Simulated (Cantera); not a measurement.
Input: 1 mol Al₂O₃, a varied amount of H₂, 4.2 mol N₂, at 0.110 bar.

Method: chemical equilibrium by Gibbs-energy minimisation in Cantera with the NASA 1993 tables (ideal gas, pure condensed phases). Candidate condensed phases: Al, AlN, Al₂O₃, H₂O; 35 gas species. Mutual solubility and eutectic melting of coexisting phases are not modelled. Condensed phases not in the tables: aluminium oxynitride. The numbers say what is thermodynamically allowed, not how fast it happens.

Stable condensed phases, one row left out:

```
T in K \ n(H₂) in mol
         7.2  31  55  79 100 130 150
   2175    A   A   A   A   A   A   A
   2075    A   A   A   A   A   A   A
   1975    A   A   A   A   A   A   A
   1875    A   A   A   A   A   A   A
   1675    A   B   B   B   B   B   B
   1575    A   A   B   B   B   B   B
   1475    A   A   A   B   B   B   B
   1375    A   A   A   A   A   A   A
   1275    A   A   A   A   A   A   A
```

A: Al₂O₃; B: AlN + Al₂O₃.

Question: Give the row for 1775 K.

Answer: 7.2: Al₂O₃; 31: Al₂O₃; 55: Al₂O₃; 79: Al₂O₃; 100: Al₂O₃; 130: Al₂O₃; 150: Al₂O₃.
